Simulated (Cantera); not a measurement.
Charge: 1 mol SrF2, 14 mol H2, held at 0.800 Pa.

Cantera equilibrium calculation (NASA polynomials, part measured and part estimated; ideal gas, pure solids and liquids). Candidate condensed phases: Sr, SrF2; 14 gas species. Rates play no part.

**Question.** Which condensed phases are stable at each of these points (T (K)): 1275, 1325, 1375, 1425, 1475, 1525, 1575, 1625, 1675, 1725, 1775, 1825?

**Answer.** 
| T (K) | condensed phases | Sr condensed (%) |
|---|---|---|
| 1275 | SrF2(s) | 97.7 |
| 1325 | SrF2(s) | 91.9 |
| 1375 | SrF2(s) | 72.3 |
| 1425 | SrF2(s) | 8.1 |
| 1475 | gas only | 0.0 |
| 1525 | gas only | 0.0 |
| 1575 | gas only | 0.0 |
| 1625 | gas only | 0.0 |
| 1675 | gas only | 0.0 |
| 1725 | gas only | 0.0 |
| 1775 | gas only | 0.0 |
| 1825 | gas only | 0.0 |

From 1275 K to 1425 K the condensed part is SrF2(s). From 1475 K to 1825 K nothing is condensed.
